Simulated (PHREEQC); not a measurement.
PHREEQC input (Pitzer model, pitzer.dat):

```
SOLUTION 1
  temp 30
  units mol/kgw
  pH 7 charge
  Cl 2.72
  Na 2.3
  K 0.42
END
```

Output:

```
Initial solution 1.

-----------------------------Solution composition------------------------------

	Elements           Molality       Moles

	Cl                2.720e+00   2.720e+00
	K                 4.200e-01   4.200e-01
	Na                2.300e+00   2.300e+00

----------------------------Description of solution----------------------------

                                       pH  =   6.670      Charge balance
                                       pe  =   4.000
    Specific Conductance (µS/cm,  30°C)  = 187306
                        Density (g/cm³)  =   1.09612
                               Volume (L)  =   1.06350
                        Activity of water  =   0.906
                 Ionic strength (mol/kgw)  =   2.720e+00
                       Mass of water (kg)  =   1.000e+00
                 Total alkalinity (eq/kg)  =  -3.367e-16
                       Temperature (°C)  =  30.00
                  Electrical balance (eq)  =  -5.656e-14
 Percent error, 100*(Cat-|An|)/(Cat+|An|)  =  -0.00
                               Iterations  =   6
                         Gamma iterations  =   4
                      Osmotic coefficient  =   1.01049
                         Density of water  =   0.99564
                                  Total H  = 1.110124e+02
                                  Total O  = 5.550622e+01

----------------------------Distribution of species----------------------------

                                                    MacInnes  MacInnes
                                MacInnes       Log       Log       Log    mole V
   Species          Molality    Activity  Molality  Activity     Gamma  cm³/mol

   H+              1.302e-07   2.138e-07    -6.885    -6.670     0.215      0.00
   OH-             1.302e-07   6.218e-08    -6.885    -7.206    -0.321      0.61
   H2O             5.551e+01   9.057e-01     1.744    -0.043     0.000     18.09
Cl            2.720e+00
   Cl-             2.720e+00   1.560e+00     0.435     0.193    -0.241     19.62
K             4.200e-01
   K+              4.200e-01   2.659e-01    -0.377    -0.575    -0.199     10.76
Na            2.300e+00
   Na+             2.300e+00   1.903e+00     0.362     0.280    -0.082      0.54

------------------------------Saturation indices-------------------------------

  Phase               SI** log IAP   log K(303 K,   1 atm)

  H2O(g)           -1.42     -0.04    1.38  H2O
  Halite           -1.12      0.47    1.59  NaCl
  Sylvite          -1.33     -0.38    0.95  KCl

**For a gas, SI = log10(fugacity). Fugacity = pressure * phi / 1 atm.
  For ideal gases, phi = 1.
```

No solid was allowed to form. Rows of some solids may be left out of the saturation table. The pe isn't typed and stays at its default of 4, so the indices of metals, sulfur and redox gases mean little.
